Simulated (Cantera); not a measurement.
An isothermal, constant-pressure homogeneous reactor starts with 64.4 % CH4, 24.5 % CO2, 10.9 % H2, 0.187 % N2, at 1373 K and 750 Torr.

Model: GRI-Mech 3.0 (53 species, 325 reactions), integrated in Cantera. GRI-Mech 3.0 stops at C3 and has no aromatics, soot or wall deposition, so with more carbon than oxygen in the feed, carbon stays in small species such as C2H2 where larger ones or solid carbon would form.

Predict: x(CH4) at 10.0 s; x(CO2) at 10.0 s; x(H2) at 10.0 s.


```
Quantity                                          Result
----------------  --------------------------------------
x(CH4) at 10.0 s     0.293 (gas-phase equilibrium 0.183)
x(CO2) at 10.0 s  0.0835 (gas-phase equilibrium 1.30e-6)
x(H2) at 10.0 s      0.286 (gas-phase equilibrium 0.472)
```
